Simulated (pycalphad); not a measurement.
Computed with pycalphad from the COST 507 light-alloy database (1999), at 1 atm. The database dates from 1999; later assessments differ in places, in temperatures and in the compounds included.

Question: Which phases does Sn-3 at.% Zn hold at 214 °C, with what compositions and amounts?

Answer: BCT_A5 with 0.30 at.% Zn and LIQUID with 6.6 at.% Zn. The lever rule gives (3 − 0.3)/(6.6 − 0.3) = 0.43 of LIQUID and 0.57 of BCT_A5.

Question: Which phases does Sn-59 at.% Zn hold at 159 °C, with what compositions and amounts?

Answer: BCT_A5 with 0.47 at.% Zn and HCP_ZN with 99.98 at.% Zn. The lever rule gives (59 − 0.5)/(100.0 − 0.5) = 0.59 of HCP_ZN and 0.41 of BCT_A5.

Question: Which phases does Sn-49 at.% Zn hold at 95 °C, with what compositions and amounts?

Answer: BCT_A5 with 0.29 at.% Zn and HCP_ZN with >99.99 at.% Zn. The lever rule gives (49 − 0.3)/(100.0 − 0.3) = 0.49 of HCP_ZN and 0.51 of BCT_A5.

Question: Which phases does Sn-98 at.% Zn hold at 389 °C, with what compositions and amounts?

Answer: LIQUID with 91.6 at.% Zn and HCP_ZN with 99.82 at.% Zn. The lever rule gives (98 − 91.6)/(99.8 − 91.6) = 0.78 of HCP_ZN and 0.22 of LIQUID.

HCP_ZN is hcp (Zn); BCT_A5 is bct (Sn).
